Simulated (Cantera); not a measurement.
Cantera with NASA thermochemical tables; ideal gases at 1 bar, condensed phases pure. Values are per mole of reaction as written; species without (g) are pure solids or liquids, kept so even where they would boil at 1 bar.

Problem. Between 550 and 1000 K, where is each reaction favourable under standard conditions?
- NO(g) + HgO = Hg(g) + NO2(g)

Solution. 
- NO(g) + HgO = Hg(g) + NO2(g): ΔG° is 23 kJ at 550 K and -30 kJ at 1000 K; it changes sign between 700 and 750 K. ΔH° is 82 kJ and ΔS° 112 J/K at 1000 K.
